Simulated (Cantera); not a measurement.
A perfectly stirred reactor is fed with C2H4 : O2 : N2 = 0.0044 : 0.0082 : 1 (molar parts), equivalence ratio 1.6, at 1.01 bar; it is held at 1200 K, and followed from long to short residence time.

Cantera simulation using GRI-Mech 3.0 (53 species, 325 reactions); the numbers are that mechanism's predictions, not measurements. GRI-Mech 3.0 was tuned for natural gas; its chemistry of ethylene as a main component is partial and can be far from experiment.

Q: What does this change do: temperature 1200 to 1400 K?

A: 
| quantity | before | after |
|---|---|---|
| x(C2H4) at τ = 0.990 s | 0.000187 | 4.25e-5 |
| x(O2) at τ = 0.990 s | 0.000503 | 0.000173 |
| x(CO) at τ = 0.990 s | 0.00526 | 0.00446 |
| x(CH4) at τ = 0.990 s | 0.000198 | 0.000113 |
| x(HCN) at τ = 0.990 s | 2.84e-7 | 8.04e-6 |
| x(C2H4) at τ = 78.0 ms | 0.000510 | 9.24e-5 |
| x(O2) at τ = 78.0 ms | 0.00169 | 0.000420 |
| x(CO) at τ = 78.0 ms | 0.00545 | 0.00512 |
| x(CH4) at τ = 78.0 ms | 0.000293 | 9.02e-5 |
| x(HCN) at τ = 78.0 ms | 1.70e-7 | 2.20e-5 |

Q: What does this change do: 0.0088 parts H2 added?

A: 
```csv
quantity,before,after
x(C2H4) at τ = 0.990 s,0.000187,0.000254
x(O2) at τ = 0.990 s,0.000503,0.000523
x(CO) at τ = 0.990 s,0.00526,0.00561
x(CH4) at τ = 0.990 s,0.000198,0.000566
x(HCN) at τ = 0.990 s,2.84e-7,6.53e-8
x(C2H4) at τ = 78.0 ms,0.000510,0.000624
x(O2) at τ = 78.0 ms,0.00169,0.00172
x(CO) at τ = 78.0 ms,0.00545,0.00532
x(CH4) at τ = 78.0 ms,0.000293,0.000684
x(HCN) at τ = 78.0 ms,1.70e-7,5.79e-8
```

Q: What does this change do: C2H4 0.0044 to 0.013 parts?

A: 
```csv
quantity,before,after
x(C2H4) at τ = 0.990 s,0.000187,0.00195
x(O2) at τ = 0.990 s,0.000503,0.000382
x(CO) at τ = 0.990 s,0.00526,0.0108
x(CH4) at τ = 0.990 s,0.000198,0.00193
x(HCN) at τ = 0.990 s,2.84e-7,2.84e-8
x(C2H4) at τ = 78.0 ms,0.000510,0.00419
x(O2) at τ = 78.0 ms,0.00169,0.00113
x(CO) at τ = 78.0 ms,0.00545,0.00937
x(CH4) at τ = 78.0 ms,0.000293,0.00146
x(HCN) at τ = 78.0 ms,1.70e-7,4.50e-8
```
GRI-Mech 3.0 stops at C3 and has no aromatics, soot or wall deposition, so with more carbon than oxygen in the feed, carbon stays in small species such as C2H2 where larger ones or solid carbon would form.
